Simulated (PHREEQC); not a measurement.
Part of a PHREEQC output (ion-association model, wateq4f.dat) (species under 1e-09 mol/kgw left out):

```
Initial solution 1.

-----------------------------Solution composition------------------------------

	Elements           Molality       Moles

	Mn(2)             2.700e-03   2.700e-03
	Na                6.600e-05   6.600e-05
	Ni                5.300e-02   5.300e-02
	S(6)              5.573e-02   5.573e-02

----------------------------Description of solution----------------------------

                                       pH  =   5.916      Charge balance
                                       pe  =   4.000
                        Activity of water  =   0.999
                 Ionic strength (mol/kgw)  =   1.262e-01
                       Mass of water (kg)  =   1.000e+00
                 Total alkalinity (eq/kg)  =   5.769e-17
                       Temperature (°C)  =  38.00
                  Electrical balance (eq)  =   5.870e-15
 Percent error, 100*(Cat-|An|)/(Cat+|An|)  =   0.00
                               Iterations  =   7
                                  Total H  = 1.110124e+02
                                  Total O  = 5.572915e+01

----------------------------Distribution of species----------------------------

                                               Log       Log       Log    mole V
   Species          Molality    Activity  Molality  Activity     Gamma  cm³/mol

   H+              1.493e-06   1.213e-06    -5.826    -5.916    -0.090      0.00
   OH-             2.799e-08   2.068e-08    -7.553    -7.684    -0.131     (0)
   H2O             5.551e+01   9.985e-01     1.744    -0.001     0.000     18.14
Mn(2)         2.700e-03
   Mn+2            1.456e-03   5.346e-04    -2.837    -3.272    -0.435     (0)
   MnSO4           1.244e-03   1.280e-03    -2.905    -2.893     0.013     (0)
   MnOH+           4.087e-08   3.123e-08    -7.389    -7.505    -0.117     (0)
Na            6.600e-05
   Na+             6.243e-05   4.772e-05    -4.205    -4.321    -0.117     (0)
   NaSO4-          3.569e-06   2.748e-06    -5.447    -5.561    -0.113     (0)
Ni            5.300e-02
   Ni+2            3.007e-02   1.023e-02    -1.522    -1.990    -0.468     (0)
   NiSO4           2.289e-02   2.357e-02    -1.640    -1.628     0.013     (0)
   Ni(SO4)2-2      3.550e-05   1.208e-05    -4.450    -4.918    -0.468     (0)
   NiOH+           3.653e-06   2.790e-06    -5.437    -5.554    -0.117     (0)
S(6)          5.573e-02
   SO4-2           3.152e-02   1.062e-02    -1.501    -1.974    -0.472     (0)
   NiSO4           2.289e-02   2.357e-02    -1.640    -1.628     0.013     (0)
   MnSO4           1.244e-03   1.280e-03    -2.905    -2.893     0.013     (0)
   Ni(SO4)2-2      3.550e-05   1.208e-05    -4.450    -4.918    -0.468     (0)
   NaSO4-          3.569e-06   2.748e-06    -5.447    -5.561    -0.113     (0)
   HSO4-           2.230e-06   1.687e-06    -5.652    -5.773    -0.121     (0)

------------------------------Saturation indices-------------------------------

  Phase               SI** log IAP   log K(311 K,   1 atm)

  Birnessite      -15.21     28.39   43.60  MnO2
  Bunsenite        -1.88      9.84   11.72  NiO
  H2(g)           -19.83    -23.04   -3.20  H2
  H2O(g)           -1.19     -0.00    1.19  H2O
  Hausmannite     -12.44     45.51   57.95  Mn3O4
  Manganite        -6.86     18.48   25.34  MnOOH
  Mirabilite      -10.09    -10.62   -0.53  Na2SO4:10H2O
  MnSO4            -7.44     -5.25    2.19  MnSO4
  Morenosite       -1.70     -3.97   -2.27  NiSO4:7H2O
  Ni(OH)2          -1.89      9.84   11.73  Ni(OH)2
  Ni4(OH)6SO4      -6.44     25.56   32.00  Ni4(OH)6SO4
  Nsutite         -14.17     28.39   42.56  MnO2
  O2(g)           -39.31    -42.29   -2.97  O2
  Pyrochroite      -6.64      8.56   15.20  Mn(OH)2
  Pyrolusite      -10.99     28.39   39.39  MnO2
  Retgersite       -1.96     -3.97   -2.01  NiSO4:6H2O
  Thenardite      -10.42    -10.62   -0.20  Na2SO4

**For a gas, SI = log10(fugacity). Fugacity = pressure * phi / 1 atm.
  For ideal gases, phi = 1.
```

What share of the Ni does its main species hold, and what mean charge does dissolved Ni carry?

Ni+2 holds 57 % of the Ni; over all its species the charge per Ni is 1.13.

This is a speciation only: nothing precipitates in the calculation. Species that the database lacks are ignored. In wateq4f.dat the enthalpy of Ni(OH)2 has the wrong sign, so its saturation index can't be trusted away from 25 °C. At this temperature some constants are extrapolated from 25 °C, and those without enthalpy data are left unchanged. Rows of some solids may be left out of the saturation table. The pe isn't typed and stays at its default of 4, so the indices of metals, sulfur and redox gases mean little. Solids whose constants lack an enthalpy keep their 25 °C log K in the table.
